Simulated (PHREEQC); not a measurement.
Predominance of As at 25 °C: total As 0.002 mol/kgw, in an inert sodium salt; pH is set by adding NaOH or an inert acid, and the ionic strength runs from 0.0070 to 0.15 mol/kgw over the map. No CO2 enters from the air. The second axis is pe, inside the stability field of water, with full redox equilibrium. Solids allowed: Arsenolite, As_native. Others were left out.  Each point names the form that holds most of the As.

Equilibrium calculation in PHREEQC: ion-association model, wateq4f.dat.

Problem. Which form predominates at each of these points? (1) pH 4, pe 13 (Eh 0.77 V); (2) pH 10, pe 3 (Eh 0.18 V); (3) pH 2, pe 3 (Eh 0.18 V); (4) pH 13, pe 5 (Eh 0.30 V); (5) pH 6, pe -4 (Eh -0.24 V).

Solution. (1) H2AsO4-; (2) HAsO4-2; (3) H3AsO3 (aq); (4) AsO4-3; (5) As_native (solid).

Phases and species missing from the database can't appear, and slow reactions may keep a real system off this map.
